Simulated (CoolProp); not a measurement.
A simple Rankine cycle with R1234ze(E): condensing at 328.15 K, boiler at 2.56 MPa, turbine inlet 419 K, turbine efficiency 0.6, pump efficiency 0.6, no recuperator. Each further row changes one setting.

The numbers come from the reference Helmholtz-energy equation of state, Thol 2016 in CoolProp.

| case | thermal efficiency (%) | net work (kJ/kg) | heat in (kJ/kg) | turbine exit temperature (K) | volume ratio over the turbine |
|---|---|---|---|---|---|
| as stated | 4.4 | (withheld) | 225 | 395.5 | 2.39 |
| condensing temperature 320.15 K | 5.4 | 12.8 | 237 | 390.7 | (withheld) |
| boiler pressure 1.79 MPa | (withheld) | 6.27 | (withheld) | 407.0 | 1.61 |
| turbine efficiency 0.5 | (withheld) | 7.93 | 225 | 397.4 | 2.41 |

Question: Fill in the missing entries.

Answer: 
- as stated, net work (kJ/kg): 9.97
- condensing temperature 320.15 K, volume ratio over the turbine: 2.94
- boiler pressure 1.79 MPa, thermal efficiency (%): 2.7
- boiler pressure 1.79 MPa, heat in (kJ/kg): 234
- turbine efficiency 0.5, thermal efficiency (%): 3.5
